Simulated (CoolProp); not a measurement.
A simple Rankine cycle with R1234ze(Z): condensing at 303.15 K, boiler at 2.39 MPa, turbine inlet 406.8 K, turbine efficiency 0.9, pump efficiency 0.6, no recuperator. Each further row changes one setting.

The numbers come from the reference Helmholtz-energy equation of state, Akasaka 2019 in CoolProp.

```json
[
 {"case": "as stated", "thermal efficiency (%)": "16.4", "net work (kJ/kg)": "42.4", "heat in (kJ/kg)": "258", "turbine exit temperature (K)": "317.0", "volume ratio over the turbine": "13.7"},
 {"case": "turbine inlet 426.8 K", "thermal efficiency (%)": "?", "net work (kJ/kg)": "48.4", "heat in (kJ/kg)": "?", "turbine exit temperature (K)": "343.0", "volume ratio over the turbine": "12.4"},
 {"case": "condensing temperature 295.15 K", "thermal efficiency (%)": "?", "net work (kJ/kg)": "?", "heat in (kJ/kg)": "268", "turbine exit temperature (K)": "309.5", "volume ratio over the turbine": "?"},
 {"case": "boiler pressure 1.67 MPa", "thermal efficiency (%)": "15.0", "net work (kJ/kg)": "41.5", "heat in (kJ/kg)": "277", "turbine exit temperature (K)": "338.6", "volume ratio over the turbine": "?"},
 {"case": "turbine efficiency 0.8", "thermal efficiency (%)": "14.5", "net work (kJ/kg)": "37.3", "heat in (kJ/kg)": "258", "turbine exit temperature (K)": "322.4", "volume ratio over the turbine": "14.0"}
]
```

Task: Fill in the missing entries.

Result: 
- turbine inlet 426.8 K, thermal efficiency (%): 16.8
- turbine inlet 426.8 K, heat in (kJ/kg): 289
- condensing temperature 295.15 K, thermal efficiency (%): 17.7
- condensing temperature 295.15 K, net work (kJ/kg): 47.5
- condensing temperature 295.15 K, volume ratio over the turbine: 17.8
- boiler pressure 1.67 MPa, volume ratio over the turbine: 8.26
